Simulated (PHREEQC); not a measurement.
PHREEQC input (ion-association model, phreeqc.dat):

```
SOLUTION 1
  temp 20
  units mmol/kgw
  pH 7 charge
  Cl 2.2
  Pb 1.1
  N(5) 6.2
  Zn 3.1
END
```

Output (species under 1e-12 mol/kgw left out):

```
Initial solution 1.

-----------------------------Solution composition------------------------------

	Elements           Molality       Moles

	Cl                2.200e-03   2.200e-03
	N(5)              6.200e-03   6.200e-03
	Pb                1.100e-03   1.100e-03
	Zn                3.100e-03   3.100e-03

----------------------------Description of solution----------------------------

                                       pH  =   5.418      Charge balance
                                       pe  =   4.000
    Specific Conductance (µS/cm,  20°C)  = 856
                        Density (g/cm³)  =   0.99897
                               Volume (L)  =   1.00193
                        Activity of water  =   1.000
                 Ionic strength (mol/kgw)  =   1.237e-02
                       Mass of water (kg)  =   1.000e+00
                 Total alkalinity (eq/kg)  =   1.413e-13
                       Temperature (°C)  =  20.00
                  Electrical balance (eq)  =   2.772e-12
 Percent error, 100*(Cat-|An|)/(Cat+|An|)  =   0.00
                               Iterations  =   6
                                  Total H  = 1.110124e+02
                                  Total O  = 5.552482e+01

----------------------------Distribution of species----------------------------

                                               Log       Log       Log    mole V
   Species          Molality    Activity  Molality  Activity     Gamma  cm³/mol

   H+              4.212e-06   3.821e-06    -5.376    -5.418    -0.042      0.00
   OH-             2.009e-09   1.791e-09    -8.697    -8.747    -0.050     -4.24
   H2O             5.551e+01   9.998e-01     1.744    -0.000     0.000     18.05
Cl            2.200e-03
   Cl-             2.143e-03   1.912e-03    -2.669    -2.718    -0.049     17.98
   PbCl+           4.751e-05   4.246e-05    -4.323    -4.372    -0.049      7.81
   ZnCl+           9.182e-06   8.201e-06    -5.037    -5.086    -0.049    -19.17
   PbCl2           1.411e-07   1.415e-07    -6.850    -6.849     0.001     34.54
   ZnOHCl          3.295e-08   3.304e-08    -7.482    -7.481     0.001     (0)
   ZnCl2           1.604e-08   1.609e-08    -7.795    -7.793     0.001    112.53
   PbCl3-          2.331e-10   2.083e-10    -9.633    -9.681    -0.049     65.37
   ZnCl3-          3.749e-11   3.348e-11   -10.426   -10.475    -0.049     16.44
N(5)          6.200e-03
   NO3-            6.143e-03   5.466e-03    -2.212    -2.262    -0.051     29.05
   PbNO3+          5.723e-05   5.116e-05    -4.242    -4.291    -0.049     (0)
Pb            1.100e-03
   Pb+2            9.913e-04   6.327e-04    -3.004    -3.199    -0.195    -15.26
   PbNO3+          5.723e-05   5.116e-05    -4.242    -4.291    -0.049     (0)
   PbCl+           4.751e-05   4.246e-05    -4.323    -4.372    -0.049      7.81
   PbOH+           3.612e-06   3.229e-06    -5.442    -5.491    -0.049     (0)
   PbCl2           1.411e-07   1.415e-07    -6.850    -6.849     0.001     34.54
   Pb2OH+3         1.256e-07   4.573e-08    -6.901    -7.340    -0.439     (0)
   Pb(OH)2         3.278e-10   3.287e-10    -9.484    -9.483     0.001     (0)
   PbCl3-          2.331e-10   2.083e-10    -9.633    -9.681    -0.049     65.37
   Pb3(OH)4+2      1.144e-12   7.303e-13   -11.942   -12.136    -0.195     (0)
Zn            3.100e-03
   Zn+2            3.090e-03   1.994e-03    -2.510    -2.700    -0.190    -24.78
   ZnCl+           9.182e-06   8.201e-06    -5.037    -5.086    -0.049    -19.17
   ZnOH+           4.352e-07   3.890e-07    -6.361    -6.410    -0.049     (0)
   ZnOHCl          3.295e-08   3.304e-08    -7.482    -7.481     0.001     (0)
   ZnCl2           1.604e-08   1.609e-08    -7.795    -7.793     0.001    112.53
   Zn(OH)2         1.714e-09   1.719e-09    -8.766    -8.765     0.001     (0)
   ZnCl3-          3.749e-11   3.348e-11   -10.426   -10.475    -0.049     16.44

------------------------------Saturation indices-------------------------------

  Phase               SI** log IAP   log K(293 K,   1 atm)

  H2(g)           -18.88    -21.96   -3.09  H2
  H2O(g)           -1.63     -0.00    1.63  H2O
  O2(g)           -47.24    -50.09   -2.85  O2
  Pb(OH)2          -0.69      7.64    8.32  Pb(OH)2
  Zn(OH)2(e)       -3.36      8.14   11.50  Zn(OH)2

**For a gas, SI = log10(fugacity). Fugacity = pressure * phi / 1 atm.
  For ideal gases, phi = 1.
```

Precipitation was switched off in this run. Rows of some solids may be left out of the saturation table. The pe isn't typed and stays at its default of 4, so the indices of metals, sulfur and redox gases mean little.
